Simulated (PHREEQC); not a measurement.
A solution holds 0.057 mol/kgw H2SO4 and 3.9e-05 mol/kgw FeCl3, at 27 °C. It is in equilibrium with CO2 at log p = -3.4 (atm). Otherwise closed; pH follows from the charge balance.

Computed with PHREEQC (ion-association model, phreeqc.dat).

Give the saturation index SI = log(IAP/K) of Goethite (FeOOH), Hematite (Fe2O3), before anything precipitates. Which could form?

Goethite -1.75; Hematite -1.48. All of them are undersaturated. (pH 1.23.)

A positive SI says that a solid can form, not how fast.
